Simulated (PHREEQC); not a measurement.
PHREEQC input (ion-association model, phreeqc.dat):

```
SOLUTION 1
  temp 45
  units mol/kgw
  pH 7 charge
  Cl 0.0132
  Ca 0.0066
  P 0.0047
  Na 0.0094
  Si 0.00037
END
```

Output (species under 1e-08 mol/kgw left out):

```
Initial solution 1.

-----------------------------Solution composition------------------------------

	Elements           Molality       Moles

	Ca                6.600e-03   6.600e-03
	Cl                1.320e-02   1.320e-02
	Na                9.400e-03   9.400e-03
	P                 4.700e-03   4.700e-03
	Si                3.700e-04   3.700e-04

----------------------------Description of solution----------------------------

                                       pH  =   7.700      Charge balance
                                       pe  =   4.000
    Specific Conductance (µS/cm,  45°C)  = 2850
                        Density (g/cm³)  =   0.99143
                               Volume (L)  =   1.01010
                        Activity of water  =   0.999
                 Ionic strength (mol/kgw)  =   2.409e-02
                       Mass of water (kg)  =   1.000e+00
                 Total alkalinity (eq/kg)  =   4.700e-03
                       Temperature (°C)  =  45.00
                  Electrical balance (eq)  =   1.482e-12
 Percent error, 100*(Cat-|An|)/(Cat+|An|)  =   0.00
                               Iterations  =   9
                                  Total H  = 1.110186e+02
                                  Total O  = 5.552650e+01

----------------------------Distribution of species----------------------------

                                               Log       Log       Log    mole V
   Species          Molality    Activity  Molality  Activity     Gamma  cm³/mol

   OH-             2.370e-06   2.019e-06    -5.625    -5.695    -0.070     -3.61
   H+              2.272e-08   1.997e-08    -7.644    -7.700    -0.056      0.00
   H2O             5.551e+01   9.995e-01     1.744    -0.000     0.000     18.19
Ca            6.600e-03
   Ca+2            4.239e-03   2.344e-03    -2.373    -2.630    -0.257    -17.72
   CaHPO4          1.947e-03   1.958e-03    -2.711    -2.708     0.002     (0)
   CaPO4-          3.830e-04   3.303e-04    -3.417    -3.481    -0.064     (0)
   CaH2PO4+        3.100e-05   2.673e-05    -4.509    -4.573    -0.064     (0)
   CaOH+           2.274e-08   1.947e-08    -7.643    -7.711    -0.067     (0)
Cl            1.320e-02
   Cl-             1.320e-02   1.127e-02    -1.879    -1.948    -0.069     18.41
Na            9.400e-03
   Na+             9.380e-03   8.060e-03    -2.028    -2.094    -0.066     -0.50
   NaHPO4-         1.956e-05   1.687e-05    -4.709    -4.773    -0.064     35.19
P             4.700e-03
   HPO4-2          1.959e-03   1.073e-03    -2.708    -2.969    -0.261      6.32
   CaHPO4          1.947e-03   1.958e-03    -2.711    -2.708     0.002     (0)
   CaPO4-          3.830e-04   3.303e-04    -3.417    -3.481    -0.064     (0)
   H2PO4-          3.603e-04   3.108e-04    -3.443    -3.508    -0.064     32.85
   CaH2PO4+        3.100e-05   2.673e-05    -4.509    -4.573    -0.064     (0)
   NaHPO4-         1.956e-05   1.687e-05    -4.709    -4.773    -0.064     35.19
   PO4-3           1.446e-07   3.525e-08    -6.840    -7.453    -0.613    -24.14
Si            3.700e-04
   H4SiO4          3.642e-04   3.662e-04    -3.439    -3.436     0.002     50.76
   H3SiO4-         5.843e-06   4.995e-06    -5.233    -5.301    -0.068     28.28

------------------------------Saturation indices-------------------------------

  Phase               SI** log IAP   log K(318 K,   1 atm)

  Chalcedony       -0.10     -3.44   -3.33  SiO2
  H2(g)           -23.50    -26.63   -3.13  H2
  H2O(g)           -1.03     -0.00    1.03  H2O
  Halite           -5.63     -4.04    1.59  NaCl
  Hydroxyapatite   13.83      8.74   -5.09  Ca5(PO4)3OH
  O2(g)           -30.06    -33.07   -3.01  O2
  Quartz            0.27     -3.44   -3.70  SiO2
  SiO2(a)          -0.88     -3.44   -2.56  SiO2

**For a gas, SI = log10(fugacity). Fugacity = pressure * phi / 1 atm.
  For ideal gases, phi = 1.
```

This is a speciation only: nothing precipitates in the calculation. Saturation is exceeded, for instance for Hydroxyapatite, Quartz (slow to form); the values hold only as long as no solid forms. Complexes and solids missing from the database can't appear. Away from 25 °C the constants follow the database's enthalpies or fits; those with neither stay at their 25 °C values. Rows of some solids may be left out of the saturation table. The pe isn't typed and stays at its default of 4, so the indices of metals, sulfur and redox gases mean little. Solids whose constants lack an enthalpy keep their 25 °C log K in the table.
